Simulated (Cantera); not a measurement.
Feed: 1 mol SiC, 0.07 mol CO₂, 290 mol N₂, equilibrated at 1.10 Pa.

Method: chemical equilibrium by Gibbs-energy minimisation in Cantera with the NASA 1993 tables (ideal gas, pure condensed phases). Candidate condensed phases: C, Si, SiC, SiO₂, Si₂N₂O, Si₃N₄; 34 gas species. Kinetics and transport are ignored.

### Question
At 1850 K, list the 5 most abundant gas species with their mole fractions, and the condensed phases.

### Answer
N₂ 0.996, Si 0.00335, CO 0.000480, SiC₂ 6.48e-5, CN 2.04e-5. Condensed: C(graphite).
